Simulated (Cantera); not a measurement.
A counterflow diffusion flame at 1.00 bar, nozzles 20 mm apart: fuel side 100 % C2H6 at 350 K, oxidiser side 26.0 % O2, 74.0 % N2 at 475 K, fuel mass flux 1.1 times the oxidiser's; mixture-averaged transport, no radiation.

Model: GRI-Mech 3.0 (53 species, 325 reactions), integrated in Cantera. GRI-Mech 3.0 has no aromatics or soot, which form on the fuel side of real flames. The maximum strain rate includes the flame's own expansion and is several times the mean.

x: mole fraction; the columns are a selection and need not sum to one.

```tsv
oxidiser flux (kg/m²/s)	max strain (1/s)	mean strain (1/s)	T max (K)	peak x OH	peak x H	peak x NO	peak x CO	peak x C2H2
0.25	(withheld)	30.3	2293	0.0128	0.00605	0.000483	0.0935	0.0513
0.33	(withheld)	40.0	2272	0.0128	0.00636	0.000445	0.0925	0.0501
0.43	(withheld)	52.1	2252	0.0128	0.00666	0.000412	0.0915	0.0488
0.57	(withheld)	69.1	2234	0.0128	0.00699	0.000382	0.0906	0.0474
0.75	(withheld)	90.9	2217	0.0127	0.00732	0.000354	0.0897	0.0460
0.98	(withheld)	119	2201	0.0127	0.00764	0.000329	0.0890	0.0447
1.3	(withheld)	158	2185	0.0125	0.00798	0.000301	0.0883	0.0432
1.7	(withheld)	206	2167	0.0123	0.00825	0.000272	0.0876	0.0416
2.2	(withheld)	267	2148	0.0121	0.00848	0.000243	0.0871	0.0398
```

Some entries are withheld; supply them.


- 0.25, max strain (1/s): 224
- 0.33, max strain (1/s): 287
- 0.43, max strain (1/s): 364
- 0.57, max strain (1/s): 469
- 0.75, max strain (1/s): 602
- 0.98, max strain (1/s): 766
- 1.3, max strain (1/s): 989
- 1.7, max strain (1/s): 1260
- 2.2, max strain (1/s): 1590
